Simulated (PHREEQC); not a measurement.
**Acid mine or pickling water: an equilibrium model**

Synthetic water in mg/kgw, 25 °C, pH 4.08, pe 12.8: Na 303; K 18.4; Ca 504; Mg 29; Cl 486; S(6) as SO4 1330; Zn 24.6; Ba 1.49; Cu(2) 5.37; O(0) (dissolved oxygen) 0.0514; Fe(3) 0.72.

Valence states are taken as typed.

Computed with PHREEQC (ion-association model, phreeqc.dat).

Give the saturation index SI = log(IAP/K) of Jarosite-K (KFe3(SO4)2(OH)6), Gypsum (CaSO4:2H2O), before anything precipitates. Which could form?

Jarosite-K +2.50; Gypsum -0.15. Supersaturated: Jarosite-K. (pH 4.08.)

A positive SI says that a solid can form, not how fast.
